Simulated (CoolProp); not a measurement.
The fluid at 293.15 K and 6.08 MPa (liquid) is heated at constant pressure to 324.7 K. The same conditions are run with several fluids, on thermodynamics alone (safety and materials aside).

Values from CoolProp's reference Helmholtz-energy equation of state of each fluid (CHF3 (R23): Penoncello 2003; vinyl chloride: Thol 2022; R1233zd(E): Akasaka 2022; m-xylene: Zhou 2012; chloromethane (R40): Thol 2014).

### Question
Rank CHF3 (R23), vinyl chloride, R1233zd(E), m-xylene, chloromethane (R40) by heat (kJ/kg), highest first.

### Answer
CHF3 (R23) (117), m-xylene (54.9), chloromethane (R40) (51.0), vinyl chloride (48.1), R1233zd(E) (37.5)

```json
[
 {"fluid": "CHF3 (R23)", "final phase": "supercritical", "final density (kg/m³)": "283"},
 {"fluid": "vinyl chloride", "final phase": "liquid", "final density (kg/m³)": "862"},
 {"fluid": "R1233zd(E)", "final phase": "liquid", "final density (kg/m³)": "1220"},
 {"fluid": "m-xylene", "final phase": "liquid", "final density (kg/m³)": "842"},
 {"fluid": "chloromethane (R40)", "final phase": "liquid", "final density (kg/m³)": "870"}
]
```
